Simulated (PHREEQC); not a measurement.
**Spent oxide etchant: an equilibrium model**

Dissolve 7.7 mmol/kgw HF, 22 mmol/kgw (NH4)2SiF6 and 0.078 mmol/kgw H3BO3 at 30 °C. Closed to the air; pH follows from the charge balance.

Model: ion-association model, phreeqc.dat, run in PHREEQC.

**Question.** Give the saturation index SI = log(IAP/K) of Chalcedony (SiO2), SiO2(a) (SiO2), Quartz (SiO2), before anything precipitates. Which could form?

**Answer.** Chalcedony -1.06; SiO2(a) -1.88; Quartz -0.65. All of them are undersaturated. (pH 2.72.)

SiF6-2 is the database's only silicon fluoride. Real BF4- forms and hydrolyses slowly; the run takes it at equilibrium.

A positive SI says that a solid can form, not how fast.
